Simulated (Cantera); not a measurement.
Source: NASA polynomial tables (part measured, part estimated), evaluated in Cantera. Values are per mole of reaction as written; species without (g) are pure solids or liquids, kept so even where they would boil at 1 bar. TiO: taken at fixed stoichiometry.

Ti2O3 → TiO2 + TiO

| T (K) | ΔH° (kJ) | ΔS° (J/K) | ΔG° (kJ) | log10 K | condensed phases |
|---|---|---|---|---|---|
| 1423 | 23.1 | -10.0 | 37.3 | -1.37 | Ti2O3(s), TiO2(rutile), TiO(s) |
| 1573 | 22.3 | -10.5 | 38.8 | -1.29 | Ti2O3(s), TiO2(rutile), TiO(s) |
| 1723 | 21.9 | -10.8 | 40.4 | -1.23 | Ti2O3(s), TiO2(rutile), TiO(s) |
| 1873 | ___ | ___ | ___ | ___ | Ti2O3(s), TiO2(rutile), TiO(s) |
| 2023 | 22.1 | -10.7 | 43.6 | -1.13 | Ti2O3(s), TiO2(rutile), TiO(s) |
| 2173 | 25.8 | -8.2 | 43.7 | -1.05 | Ti2O3(l), TiO2(l), TiO(l) |
| 2323 | 27.4 | -7.5 | 44.9 | -1.01 | Ti2O3(l), TiO2(l), TiO(l) |
| 2473 | ___ | ___ | ___ | ___ | Ti2O3(l), TiO2(l), TiO(l) |
| 2623 | 30.5 | -6.3 | 46.9 | -0.93 | Ti2O3(l), TiO2(l), TiO(l) |

Task: Complete the blanks.

Result: 
- 1873, ΔH° (kJ): 21.8
- 1873, ΔS° (J/K): -10.8
- 1873, ΔG° (kJ): 42.0
- 1873, log10 K: -1.17
- 2473, ΔH° (kJ): 29.0
- 2473, ΔS° (J/K): -6.9
- 2473, ΔG° (kJ): 46.0
- 2473, log10 K: -0.97
